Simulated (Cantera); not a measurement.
An adiabatic, constant-volume homogeneous reactor starts with CH4 : O2 : N2 = 1 : 1.67 : 6.27 (molar parts), at 1250 K and 910000 Pa.

Computed with Cantera and GRI-Mech 3.0 (53 species, 325 reactions). Above 3000 K some thermodynamic fits are extrapolated.

x: mole fraction; the columns are a selection and need not sum to one.

```json
[
 {"t (s)": "3.00e-6", "T (K)": "1250", "P (bar)": "9.10", "x CH4": "0.112", "x O2": "0.187", "x CH2O": "1.35e-9", "x H2O2": "9.67e-10", "x C2H": "<1e-12", "x CH2CO": "<1e-12", "x CO2": "<1e-12"},
 {"t (s)": "8.42e-6", "T (K)": "1250", "P (bar)": "9.10", "x CH4": "0.112", "x O2": "0.187", "x CH2O": "1.13e-8", "x H2O2": "…", "x C2H": "<1e-12", "x CH2CO": "<1e-12", "x CO2": "<1e-12"},
 {"t (s)": "2.36e-5", "T (K)": "1250", "P (bar)": "9.10", "x CH4": "0.112", "x O2": "0.187", "x CH2O": "1.04e-7", "x H2O2": "…", "x C2H": "<1e-12", "x CH2CO": "<1e-12", "x CO2": "2.12e-12"},
 {"t (s)": "6.62e-5", "T (K)": "1250", "P (bar)": "9.10", "x CH4": "0.112", "x O2": "0.187", "x CH2O": "1.21e-6", "x H2O2": "…", "x C2H": "<1e-12", "x CH2CO": "<1e-12", "x CO2": "9.60e-11"},
 {"t (s)": "0.000186", "T (K)": "1250", "P (bar)": "9.10", "x CH4": "0.112", "x O2": "0.187", "x CH2O": "1.44e-5", "x H2O2": "…", "x C2H": "<1e-12", "x CH2CO": "1.75e-11", "x CO2": "3.89e-9"},
 {"t (s)": "0.000521", "T (K)": "1251", "P (bar)": "9.11", "x CH4": "0.112", "x O2": "0.187", "x CH2O": "8.27e-5", "x H2O2": "…", "x C2H": "<1e-12", "x CH2CO": "1.14e-9", "x CO2": "3.82e-8"},
 {"t (s)": "0.00146", "T (K)": "1256", "P (bar)": "9.14", "x CH4": "0.111", "x O2": "0.186", "x CH2O": "0.000421", "x H2O2": "…", "x C2H": "<1e-12", "x CH2CO": "6.21e-8", "x CO2": "6.05e-7"},
 {"t (s)": "0.00410", "T (K)": "3040", "P (bar)": "23.4", "x CH4": "2.45e-12", "x O2": "0.00389", "x CH2O": "1.66e-8", "x H2O2": "9.58e-7", "x C2H": "<1e-12", "x CH2CO": "<1e-12", "x CO2": "0.0465"},
 {"t (s)": "0.0115", "T (K)": "3040", "P (bar)": "23.4", "x CH4": "2.45e-12", "x O2": "0.00389", "x CH2O": "1.66e-8", "x H2O2": "9.58e-7", "x C2H": "<1e-12", "x CH2CO": "<1e-12", "x CO2": "0.0465"},
 {"t (s)": "0.0323", "T (K)": "3040", "P (bar)": "23.4", "x CH4": "2.45e-12", "x O2": "0.00389", "x CH2O": "1.66e-8", "x H2O2": "9.58e-7", "x C2H": "<1e-12", "x CH2CO": "<1e-12", "x CO2": "0.0465"},
 {"t (s)": "0.0906", "T (K)": "3040", "P (bar)": "23.4", "x CH4": "2.45e-12", "x O2": "0.00389", "x CH2O": "1.66e-8", "x H2O2": "9.58e-7", "x C2H": "<1e-12", "x CH2CO": "<1e-12", "x CO2": "0.0465"},
 {"t (s)": "0.254", "T (K)": "3040", "P (bar)": "23.4", "x CH4": "2.45e-12", "x O2": "0.00389", "x CH2O": "1.66e-8", "x H2O2": "9.58e-7", "x C2H": "<1e-12", "x CH2CO": "<1e-12", "x CO2": "0.0465"},
 {"t (s)": "0.713", "T (K)": "3040", "P (bar)": "23.4", "x CH4": "2.45e-12", "x O2": "0.00389", "x CH2O": "1.66e-8", "x H2O2": "9.58e-7", "x C2H": "<1e-12", "x CH2CO": "<1e-12", "x CO2": "0.0465"},
 {"t (s)": "2.00", "T (K)": "3040", "P (bar)": "23.4", "x CH4": "2.45e-12", "x O2": "0.00389", "x CH2O": "1.66e-8", "x H2O2": "9.58e-7", "x C2H": "<1e-12", "x CH2CO": "<1e-12", "x CO2": "0.0465"}
]
```

### Question
Fill in the missing entries.

### Answer

- 8.42e-6, x H2O2: 6.73e-9
- 2.36e-5, x H2O2: 3.84e-8
- 6.62e-5, x H2O2: 1.43e-7
- 0.000186, x H2O2: 2.54e-7
- 0.000521, x H2O2: 4.46e-7
- 0.00146, x H2O2: 1.65e-6
